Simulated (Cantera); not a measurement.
A closed system holds: 1 mol Al, 10 mol NH3, 90 mol CO.

Cantera equilibrium calculation (NASA polynomials, part measured and part estimated; ideal gas, pure solids and liquids). Candidate condensed phases: Al, AlN, Al2O3, C, C6H6, C7H8, C8H18, H2O; 148 gas species. Mutual solubility and eutectic melting of coexisting phases are not modelled. Condensed phases not in the tables: aluminium oxynitride. Kinetics and transport are ignored.

Question: What condenses at these points (T in K, P in Pa): (1900, 48); (1450, 130000); (1550, 230); (1550, 26000); (1850, 5500); (1900, 5500); (1500, 48); (1700, 5500)?

Answer: 
| T (K) | P in Pa | condensed phases | Al condensed (%) |
|---|---|---|---|
| 1900 | 48 | gas only | 0.0 |
| 1450 | 130000 | Al2O3 + C | 100.0 |
| 1550 | 230 | Al2O3 + C | 99.9 |
| 1550 | 26000 | Al2O3 + C | 100.0 |
| 1850 | 5500 | AlN + Al2O3 | 92.3 |
| 1900 | 5500 | AlN | 76.4 |
| 1500 | 48 | AlN + Al2O3 + C | 99.6 |
| 1700 | 5500 | Al2O3 + C | 100.0 |
